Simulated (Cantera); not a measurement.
Cantera with NASA thermochemical tables; ideal gases at 1 bar, condensed phases pure. Values are per mole of reaction as written; species without (g) are pure solids or liquids, kept so even where they would boil at 1 bar. VO: taken at fixed stoichiometry.

H2(g) + VO2(g) → H2O2(g) + V, with ΔH° = 96.3 kJ and ΔS° = -132.5 J/K at 300 K.

Task: How far is the shortcut ΔG° ≈ ΔH°(300 K) − T·ΔS°(300 K) from the full temperature-dependent value at 2448, 2598, 2748, 2898 K?

Result: 
```
T (K)  shortcut (kJ)  full (kJ)  difference (kJ)  difference in log10 K  condensed phases
-----  -------------  ---------  ---------------  ---------------------  ----------------
2448           420.7      410.9              9.8                  -0.21              V(l)
2598           440.6      427.0             13.6                  -0.27              V(l)
2748           460.5      442.8             17.7                  -0.34              V(l)
2898           480.4      458.4             22.0                  -0.40              V(l)
```
The shortcut ignores heat capacities and the phase changes listed.
